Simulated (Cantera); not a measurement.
What does this Cantera script print?

```python
import numpy as np
import cantera as ct

gas_names = """
    H HNO HNO2 HNO3 HO2 H2 H2O H2O2 N NH NH2 NH3 NH2OH NO NO2 NO3 N2 N2H2 N2H4 N2O O OH O2 O3 Si SiH
    SiH2 SiH3 SiH4 SiN SiO SiO2 Si2 Si2N Si3
""".split()
cond_names = """
    H2O(s) H2O(L) Si(cr) Si(L) SiO2(Lqz) SiO2(hqz) SiO2(L) Si2N2O(s) Si3N4(a)
""".split()


def load(file, names, dense=False):
    # The tables refer to 1 bar. Condensed volumes are neglected.
    table = {s.name: s for s in ct.Species.list_from_file(file)}
    out = []
    for n in names:
        d = dict(table[n].input_data)
        d["thermo"] = dict(d["thermo"], **{"reference-pressure": 1e5})
        if dense:
            d["equation-of-state"] = {"model": "constant-volume", "density": "1e6 g/cm^3"}
        out.append(ct.Species.from_dict(d))
    return out


gas = ct.Solution(thermo="ideal-gas", species=load("nasa_gas.yaml", gas_names))
cond = {s.name: ct.Solution(thermo="fixed-stoichiometry", species=[s], name=s.name)
        for s in load("nasa_condensed.yaml", cond_names, dense=True)}
atoms = {
    'Si3N4': {'Si': 3, 'N': 4},
    'H2O': {'H': 2, 'O': 1},
    'N2': {'N': 2},
}
top_T = {'Si2N2O(s)': 2100, 'Si3N4(a)': 2400}  # K; cautious upper limits of use, not melting points


def equilibrate(T, P, feed):
    n = {}
    for name, mol in feed.items():
        for a, k in atoms[name].items():
            n[a] = n.get(a, 0.0) + k * mol
    gas.TPX = T, P, n
    mass = sum(n.values()) * gas.mean_molecular_weight
    gas.equilibrate("TP")
    valid = [c for c in cond.values() if c.min_temp <= T <= top_T.get(c.name, c.max_temp)]
    mix = ct.Mixture([(gas, mass / gas.mean_molecular_weight)] + [(c, 0.0) for c in valid])
    mix.T, mix.P = T, P
    mix.equilibrate("TP", solver="vcs", rtol=1e-11, max_steps=5000)
    return mix


results = []
feed = {'Si3N4': 1, 'H2O': 4.7, 'N2': 3.8}  # mol
for P in [0.1, 1.5, 22, 320, 4600, 68000, 1000000]:
    for T in [1000, 1050, 1100, 1150, 1200, 1250, 1300, 1350, 1400]:
        mix = equilibrate(T, P, feed)
        results.append((T, P, feed, dict(zip(mix.species_names, mix.species_moles))))

for T, P, feed, n in results:
    print(f"{T:7g} {P:10.4g}  " + (" + ".join(c for c in cond_names if n.get(c, 0) > 1e-12) or "gas only"))
```

It prints:

```
   1000        0.1  SiO2(hqz) + Si2N2O(s)
   1050        0.1  SiO2(hqz) + Si2N2O(s)
   1100        0.1  SiO2(hqz) + Si2N2O(s)
   1150        0.1  SiO2(hqz) + Si2N2O(s)
   1200        0.1  SiO2(hqz) + Si2N2O(s)
   1250        0.1  SiO2(hqz) + Si2N2O(s)
   1300        0.1  SiO2(hqz)
   1350        0.1  SiO2(hqz)
   1400        0.1  SiO2(hqz)
   1000        1.5  SiO2(hqz) + Si2N2O(s)
   1050        1.5  SiO2(hqz) + Si2N2O(s)
   1100        1.5  SiO2(hqz) + Si2N2O(s)
   1150        1.5  SiO2(hqz) + Si2N2O(s)
   1200        1.5  SiO2(hqz) + Si2N2O(s)
   1250        1.5  SiO2(hqz) + Si2N2O(s)
   1300        1.5  SiO2(hqz) + Si2N2O(s)
   1350        1.5  SiO2(hqz) + Si2N2O(s)
   1400        1.5  SiO2(hqz)
   1000         22  SiO2(hqz) + Si2N2O(s)
   1050         22  SiO2(hqz) + Si2N2O(s)
   1100         22  SiO2(hqz) + Si2N2O(s)
   1150         22  SiO2(hqz) + Si2N2O(s)
   1200         22  SiO2(hqz) + Si2N2O(s)
   1250         22  SiO2(hqz) + Si2N2O(s)
   1300         22  SiO2(hqz) + Si2N2O(s)
   1350         22  SiO2(hqz) + Si2N2O(s)
   1400         22  SiO2(hqz) + Si2N2O(s)
   1000        320  SiO2(hqz) + Si2N2O(s)
   1050        320  SiO2(hqz) + Si2N2O(s)
   1100        320  SiO2(hqz) + Si2N2O(s)
   1150        320  SiO2(hqz) + Si2N2O(s)
   1200        320  SiO2(hqz) + Si2N2O(s)
   1250        320  SiO2(hqz) + Si2N2O(s)
   1300        320  SiO2(hqz) + Si2N2O(s)
   1350        320  SiO2(hqz) + Si2N2O(s)
   1400        320  SiO2(hqz) + Si2N2O(s)
   1000       4600  SiO2(hqz) + Si2N2O(s)
   1050       4600  SiO2(hqz) + Si2N2O(s)
   1100       4600  SiO2(hqz) + Si2N2O(s)
   1150       4600  SiO2(hqz) + Si2N2O(s)
   1200       4600  SiO2(hqz) + Si2N2O(s)
   1250       4600  SiO2(hqz) + Si2N2O(s)
   1300       4600  SiO2(hqz) + Si2N2O(s)
   1350       4600  SiO2(hqz) + Si2N2O(s)
   1400       4600  SiO2(hqz) + Si2N2O(s)
   1000    6.8e+04  SiO2(hqz) + Si2N2O(s)
   1050    6.8e+04  SiO2(hqz) + Si2N2O(s)
   1100    6.8e+04  SiO2(hqz) + Si2N2O(s)
   1150    6.8e+04  SiO2(hqz) + Si2N2O(s)
   1200    6.8e+04  SiO2(hqz) + Si2N2O(s)
   1250    6.8e+04  SiO2(hqz) + Si2N2O(s)
   1300    6.8e+04  SiO2(hqz) + Si2N2O(s)
   1350    6.8e+04  SiO2(hqz) + Si2N2O(s)
   1400    6.8e+04  SiO2(hqz) + Si2N2O(s)
   1000      1e+06  SiO2(hqz) + Si2N2O(s)
   1050      1e+06  SiO2(hqz) + Si2N2O(s)
   1100      1e+06  SiO2(hqz) + Si2N2O(s)
   1150      1e+06  SiO2(hqz) + Si2N2O(s)
   1200      1e+06  SiO2(hqz) + Si2N2O(s)
   1250      1e+06  SiO2(hqz) + Si2N2O(s)
   1300      1e+06  SiO2(hqz) + Si2N2O(s)
   1350      1e+06  SiO2(hqz) + Si2N2O(s)
   1400      1e+06  SiO2(hqz) + Si2N2O(s)
```

These are equilibrium values from Cantera (NASA tables, ideal gas, pure condensed phases), not measurements of a reactor. Mutual solubility and eutectic melting of coexisting phases are not modelled. The tables hold silica as quartz up to 1696 K and as liquid above; real silica turns to tridymite and cristobalite and melts near 1996 K. Gases not in the tables: Si(OH)4.
